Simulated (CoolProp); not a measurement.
200 sccm (0 °C, 1 atm) of nitrogen bubbles through liquid diethyl ether at 278.3 K and leaves saturated at a total pressure of 0.127 MPa (ideal gas phase). Each further row changes one setting.

Model: reference Helmholtz-energy equation of state, Thol 2014, in CoolProp.

| case | vapour pressure (kPa) | mole fraction of vapour | delivery (mg/min) | delivery (sccm) | change of delivery for a bath 1 K warmer (%) |
|---|---|---|---|---|---|
| as stated | 31.4 | 0.247 | 217 | 65.6 | 6.2 |
| bath temperature 283.3 K | 39.1 | 0.308 | 294 | 89.0 | 6.5 |
| total pressure 0.254 MPa | 31.4 | 0.123 | 93.2 | 28.2 | 5.3 |
